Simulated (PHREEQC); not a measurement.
A solution holds 0.56 mol/kgw Na2SO4 and 0.033 mol/kgw SrCl2, at 25 °C. Closed to the air; pH follows from the charge balance.

Equilibrium calculation in PHREEQC: Pitzer model, pitzer.dat.

Problem. The ionic strength comes out as 1.78 mol/kgw. What activity coefficients do SO4-2, Na+, Cl-, Sr+2 get?

Solution. SO4-2 0.061, Na+ 0.51, Cl- 0.58, Sr+2 0.062. Single-ion values are on the MacInnes scale.

This is a speciation only: nothing precipitates in the calculation. The solution is supersaturated, for example in Celestite, so a real one may precipitate; this is no full list.
